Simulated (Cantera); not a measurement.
An adiabatic, constant-pressure homogeneous reactor starts with C2H4 : O2 : N2 = 1 : 7.5 : 28.2 (molar parts), equivalence ratio 0.40, at 1550 K and 500000 Pa.

Computed with Cantera and GRI-Mech 3.0 (53 species, 325 reactions). GRI-Mech 3.0 was tuned for natural gas; its chemistry of ethylene as a main component is partial and can be far from experiment.

Question: Predict: time of steepest temperature rise; temperature at 0.300 s; equilibrium temperature; x(O2) at 0.300 s; x(NO2) at 0.300 s; x(O) at 0.300 s; x(CO2) at 0.300 s.

Answer: time of steepest temperature rise: 9.43 µs
temperature at 0.300 s: 2417 K
equilibrium temperature: 2417 K
x(O2) at 0.300 s: 0.114 (gas-phase equilibrium 0.114)
x(NO2) at 0.300 s: 2.30e-5 (gas-phase equilibrium 2.30e-5)
x(O) at 0.300 s: 0.00144 (gas-phase equilibrium 0.00144)
x(CO2) at 0.300 s: 0.0527 (gas-phase equilibrium 0.0527)
